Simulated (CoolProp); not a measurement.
A single-stage vapour-compression cycle with diethyl ether: evaporating at 321.15 K (dew point), condensing at 378.15 K (bubble point), superheat 10 K, subcooling 0 K, compressor efficiency 0.6, no pressure losses. Each further row changes one setting.

The numbers come from the reference Helmholtz-energy equation of state, Thol 2014 in CoolProp.

| case | cooling COP | pressure ratio | discharge temperature (K) | refrigerating effect (kJ/kg) | volumetric capacity (kJ/m³) |
|---|---|---|---|---|---|
| as stated | 2.46 | 4.57 | 388.7 | 219 | 998 |
| evaporating temperature 326.15 K | 2.83 | 3.91 | 388.2 | … | … |
| condensing temperature 373.15 K | 2.82 | 4.09 | 384.2 | 232 | 1060 |
| subcooling 5 K | … | 4.57 | 388.7 | 232 | 1060 |
| superheat 20 K | 2.56 | 4.57 | 399.0 | 237 | 1040 |
| compressor efficiency 0.5 | 2.05 | 4.57 | … | 219 | 998 |

Problem. What belongs in the gaps?

Solution. 
- evaporating temperature 326.15 K, refrigerating effect (kJ/kg): 227
- evaporating temperature 326.15 K, volumetric capacity (kJ/m³): 1200
- subcooling 5 K, cooling COP: 2.61
- compressor efficiency 0.5, discharge temperature (K): 396.9
